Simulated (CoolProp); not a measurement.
CHF3 (R23) at 255.42 K and 1.22 MPa is throttled through a valve to 0.0711 MPa with no heat exchange. Each further row changes one setting.

The numbers come from the reference Helmholtz-energy equation of state, Penoncello 2003 in CoolProp.

| case | temperature change (K) | final density (kg/m³) |
|---|---|---|
| as stated | -30.0 | 2.70 |
| outlet pressure 0.0213 MPa | (withheld) | (withheld) |
| outlet pressure 0.0924 MPa | (withheld) | 3.51 |

Task: What belongs in the gaps?

Result: 
- outlet pressure 0.0213 MPa, temperature change (K): -31.7
- outlet pressure 0.0213 MPa, final density (kg/m³): 0.805
- outlet pressure 0.0924 MPa, temperature change (K): -29.3
